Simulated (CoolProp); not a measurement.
The fluid at 499.18 K and 0.128 MPa expands adiabatically to 0.0088 MPa with isentropic efficiency 0.9. The same conditions are run with several fluids, on thermodynamics alone (safety and materials aside).

The numbers come from the reference Helmholtz-energy equation of state of each fluid (propylene: Lemmon 2013; propane: Lemmon 2009; sulfur dioxide: Gao 2016; isopentane: Lemmon 2006) in CoolProp.

```json
[
 {"fluid": "propylene", "work (kJ/kg)": "210", "final temperature (K)": "397.9", "final density (kg/m³)": "0.112"},
 {"fluid": "propane", "work (kJ/kg)": "204", "final temperature (K)": "412.3", "final density (kg/m³)": "0.113"},
 {"fluid": "sulfur dioxide", "work (kJ/kg)": "122", "final temperature (K)": "318.9", "final density (kg/m³)": "0.213"},
 {"fluid": "isopentane", "work (kJ/kg)": "130", "final temperature (K)": "445.0", "final density (kg/m³)": "0.172"}
]
```
